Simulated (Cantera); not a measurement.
Reactions in the system Cr-H-N-O

Standard-state values (1 bar) from the NASA 1993 polynomials, evaluated with Cantera. Values are per mole of reaction as written; species without (g) are pure solids or liquids, kept so even where they would boil at 1 bar.

CrN + 3 H2O(g) → N(g) + 3 H2(g) + CrO3(g)

| T (K) | ΔH° (kJ) | ΔS° (J/K) | ΔG° (kJ) | log10 K |
|---|---|---|---|---|
| 300 | 1022.6 | 207.9 | 960.2 | -167.19 |
| 1073 | 1036.8 | 231.9 | 788.0 | -38.36 |
| 1098 | 1037.1 | 232.2 | 782.2 | -37.21 |
| 1123 | 1037.4 | 232.4 | 776.4 | -36.11 |
| 1148 | 1037.6 | 232.6 | 770.6 | -35.06 |
| 1173 | 1037.8 | 232.8 | 764.7 | -34.05 |
| 1198 | 1038.0 | 233.0 | 758.9 | -33.09 |
| 1223 | 1038.2 | 233.1 | 753.1 | -32.16 |
| 1248 | 1038.4 | 233.3 | 747.3 | -31.28 |
| 1273 | 1038.5 | 233.4 | 741.4 | -30.42 |
| 1298 | 1038.7 | 233.5 | 735.6 | -29.60 |

2 NH3(g) + 5 Cr2N + 3 NO(g) → 10 CrN + 3 H2O(g)

```json
[
 {"T (K)": "300", "ΔH° (kJ)": "-1452.5", "ΔS° (J/K)": "-403.0", "ΔG° (kJ)": "-1331.5", "log10 K": "231.84"},
 {"T (K)": "1073", "ΔH° (kJ)": "-1433.2", "ΔS° (J/K)": "-356.0", "ΔG° (kJ)": "-1051.3", "log10 K": "51.18"},
 {"T (K)": "1098", "ΔH° (kJ)": "-1433.8", "ΔS° (J/K)": "-356.4", "ΔG° (kJ)": "-1042.4", "log10 K": "49.59"},
 {"T (K)": "1123", "ΔH° (kJ)": "-1434.3", "ΔS° (J/K)": "-356.9", "ΔG° (kJ)": "-1033.5", "log10 K": "48.07"},
 {"T (K)": "1148", "ΔH° (kJ)": "-1434.9", "ΔS° (J/K)": "-357.5", "ΔG° (kJ)": "-1024.5", "log10 K": "46.62"},
 {"T (K)": "1173", "ΔH° (kJ)": "-1435.6", "ΔS° (J/K)": "-358.1", "ΔG° (kJ)": "-1015.6", "log10 K": "45.22"},
 {"T (K)": "1198", "ΔH° (kJ)": "-1436.3", "ΔS° (J/K)": "-358.7", "ΔG° (kJ)": "-1006.6", "log10 K": "43.89"},
 {"T (K)": "1223", "ΔH° (kJ)": "-1437.1", "ΔS° (J/K)": "-359.3", "ΔG° (kJ)": "-997.7", "log10 K": "42.61"},
 {"T (K)": "1248", "ΔH° (kJ)": "-1437.9", "ΔS° (J/K)": "-360.0", "ΔG° (kJ)": "-988.7", "log10 K": "41.38"},
 {"T (K)": "1273", "ΔH° (kJ)": "-1438.8", "ΔS° (J/K)": "-360.7", "ΔG° (kJ)": "-979.7", "log10 K": "40.20"},
 {"T (K)": "1298", "ΔH° (kJ)": "-1439.7", "ΔS° (J/K)": "-361.4", "ΔG° (kJ)": "-970.6", "log10 K": "39.06"}
]
```
